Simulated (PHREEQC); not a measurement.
0.016 mol of Quartz (SiO2) reacts with 1 kg of water at 60 °C by the database's rate law, with 1.4 m² per mol, salt factor 1. Oxygen alone is held at its pressure in air (log pO2 = -0.68). No CO2 enters from the air. No other solid was allowed to form.

Base run: PHREEQC, ion-association model, phreeqc.dat. Each further column changes one thing. The table gives pH.

| time (s) | base | surface area ten times larger | temperature from 60 to 75 °C |
|---|---|---|---|
| 5.62e7 | 6.51 | 6.50 | 6.34 |
| 1.12e8 | 6.51 | 6.49 | 6.34 |
| 1.69e8 | 6.50 | 6.48 | 6.34 |
| 2.25e8 | 6.50 | 6.47 | 6.33 |
| 3.38e8 | 6.50 | 6.46 | 6.33 |
| 3.94e8 | 6.50 | 6.45 | 6.33 |
| 4.50e8 | 6.50 | 6.45 | 6.32 |
| 5.06e8 | 6.50 | 6.44 | 6.32 |
| 5.62e8 | 6.50 | 6.44 | 6.32 |
| 6.19e8 | 6.50 | 6.43 | 6.32 |
| 7.31e8 | 6.50 | 6.42 | 6.31 |
| 7.88e8 | 6.49 | 6.42 | 6.31 |
| 8.44e8 | 6.49 | 6.41 | 6.31 |
| 9.00e8 | 6.49 | 6.41 | 6.31 |

Away from 25 °C the constants follow the database's enthalpies or fits; those with neither stay at their 25 °C values.
